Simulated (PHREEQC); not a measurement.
Part of a PHREEQC output (ion-association model, phreeqc.dat) (species under 1e-09 mol/kgw left out):

```
Initial solution 1.

-----------------------------Solution composition------------------------------

	Elements           Molality       Moles

	Al                1.320e-02   1.320e-02
	Cl                9.513e-01   9.513e-01
	Cu(2)             6.600e-04   6.600e-04
	Na                9.500e-01   9.500e-01
	S(6)              1.980e-02   1.980e-02

----------------------------Description of solution----------------------------

                                       pH  =   3.899      Charge balance
                                       pe  =   4.000
    Specific Conductance (µS/cm,  20°C)  = 68239
                        Density (g/cm³)  =   1.03806
                               Volume (L)  =   1.01909
                        Activity of water  =   0.967
                 Ionic strength (mol/kgw)  =   1.011e+00
                       Mass of water (kg)  =   1.000e+00
                 Total alkalinity (eq/kg)  =  -1.055e-13
                       Temperature (°C)  =  20.00
                  Electrical balance (eq)  =   3.382e-13
 Percent error, 100*(Cat-|An|)/(Cat+|An|)  =   0.00
                               Iterations  =  11
                                  Total H  = 1.110128e+02
                                  Total O  = 5.558560e+01

----------------------------Distribution of species----------------------------

                                               Log       Log       Log    mole V
   Species          Molality    Activity  Molality  Activity     Gamma  cm³/mol

   H+              1.696e-04   1.262e-04    -3.771    -3.899    -0.128      0.00
   H2O             5.551e+01   9.673e-01     1.744    -0.014     0.000     18.05
Al            1.320e-02
   Al+3            8.891e-03   6.234e-04    -2.051    -3.205    -1.154    -39.76
   AlSO4+          3.959e-03   2.470e-03    -2.402    -2.607    -0.205     (0)
   AlOH+2          1.842e-04   3.416e-05    -3.735    -4.467    -0.732    -26.38
   Al(SO4)2-       1.637e-04   1.021e-04    -3.786    -3.991    -0.205     (0)
   Al(OH)2+        1.994e-06   1.309e-06    -5.700    -5.883    -0.183     (0)
   AlHSO4+2        6.676e-08   2.654e-08    -7.175    -7.576    -0.401     (0)
Cl            9.513e-01
   Cl-             9.511e-01   5.805e-01    -0.022    -0.236    -0.214     18.76
   CuCl+           1.816e-04   1.096e-04    -3.741    -3.960    -0.219      3.66
   CuCl2           2.562e-05   3.234e-05    -4.591    -4.490     0.101     24.79
   CuCl3-          1.009e-07   6.087e-08    -6.996    -7.216    -0.219     (0)
Cu(2)         6.600e-04
   Cu+2            4.339e-04   8.996e-05    -3.363    -4.046    -0.683    -25.13
   CuCl+           1.816e-04   1.096e-04    -3.741    -3.960    -0.219      3.66
   CuCl2           2.562e-05   3.234e-05    -4.591    -4.490     0.101     24.79
   CuSO4           1.881e-05   2.374e-05    -4.726    -4.625     0.101     12.42
   CuCl3-          1.009e-07   6.087e-08    -6.996    -7.216    -0.219     (0)
   CuOH+           1.142e-08   6.893e-09    -7.942    -8.162    -0.219     (0)
Na            9.500e-01
   Na+             9.431e-01   6.927e-01    -0.025    -0.159    -0.134     -0.53
   NaSO4-          6.858e-03   4.500e-03    -2.164    -2.347    -0.183     23.01
S(6)          1.980e-02
   SO4-2           8.619e-03   1.339e-03    -2.065    -2.873    -0.809     17.31
   NaSO4-          6.858e-03   4.500e-03    -2.164    -2.347    -0.183     23.01
   AlSO4+          3.959e-03   2.470e-03    -2.402    -2.607    -0.205     (0)
   Al(SO4)2-       1.637e-04   1.021e-04    -3.786    -3.991    -0.205     (0)
   CuSO4           1.881e-05   2.374e-05    -4.726    -4.625     0.101     12.42
   HSO4-           1.859e-05   1.476e-05    -4.731    -4.831    -0.100     40.71
   AlHSO4+2        6.676e-08   2.654e-08    -7.175    -7.576    -0.401     (0)

------------------------------Saturation indices-------------------------------

  Phase               SI** log IAP   log K(293 K,   1 atm)

  Al(OH)3(a)       -2.68      8.45   11.13  Al(OH)3
  Gibbsite          0.05      8.45    8.40  Al(OH)3
  H2(g)           -15.84    -18.93   -3.09  H2
  H2O(g)           -1.65     -0.01    1.63  H2O
  Halite           -1.96     -0.40    1.57  NaCl
  O2(g)           -53.34    -56.20   -2.85  O2

**For a gas, SI = log10(fugacity). Fugacity = pressure * phi / 1 atm.
  For ideal gases, phi = 1.
```

### Question
What share of the Cu does its main species hold, and what mean charge does dissolved Cu carry?

### Answer
Cu+2 holds 66 % of the Cu; over all its species the charge per Cu is 1.59.

This is a speciation only: nothing precipitates in the calculation. Ionic strength above about 0.7 mol/kgw puts this run outside the model's range. Complexes and solids missing from the database can't appear. Rows of some solids may be left out of the saturation table. The pe isn't typed and stays at its default of 4, so the indices of metals, sulfur and redox gases mean little.
